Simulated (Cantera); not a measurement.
Stirred combustor or abatement burner

A perfectly stirred reactor is fed with C2H4 : O2 : N2 = 1 : 4.76 : 39 (molar parts), at 3300 Torr; it is adiabatic with a 600 K inlet, and is followed from long to short residence time, starting on the burning branch (τ in s: 0.15, 0.048, 0.015, 0.0048, 0.0015, 0.00048, 0.00015, 4.7e-05, 1.5e-05, 4.7e-06).

Computed with Cantera and GRI-Mech 3.0 (53 species, 325 reactions). GRI-Mech 3.0 was tuned for natural gas; its chemistry of ethylene as a main component is partial and can be far from experiment.

| τ (s) | T (K) | x C2H4 | x O2 | x CO2 | x C2H2 | x N2O |
|---|---|---|---|---|---|---|
| 0.15 | 1462 | 8.43e-6 | 0.0394 | 0.0444 | 2.24e-6 | 1.94e-6 |
| 0.048 | 1459 | 1.69e-5 | 0.0396 | 0.0441 | 3.14e-6 | 2.51e-6 |
| 0.015 | 1452 | 3.40e-5 | 0.0400 | 0.0434 | 4.24e-6 | 2.54e-6 |
| 0.0048 | 1438 | 6.85e-5 | 0.0408 | 0.0418 | 5.64e-6 | 2.07e-6 |
| 0.0015 | 1401 | 0.000166 | 0.0431 | 0.0376 | 8.51e-6 | 1.31e-6 |
| 0.00048 | 600 | 0.0223 | 0.106 | <1e-12 | <1e-12 | <1e-12 |
| 0.00015 | 600 | 0.0223 | 0.106 | <1e-12 | <1e-12 | <1e-12 |
| 4.7e-5 | 600 | 0.0223 | 0.106 | <1e-12 | <1e-12 | <1e-12 |
| 1.5e-5 | 600 | 0.0223 | 0.106 | <1e-12 | <1e-12 | <1e-12 |
| 4.7e-6 | 600 | 0.0223 | 0.106 | <1e-12 | <1e-12 | <1e-12 |
x: mole fraction; the columns are a selection and need not sum to one.
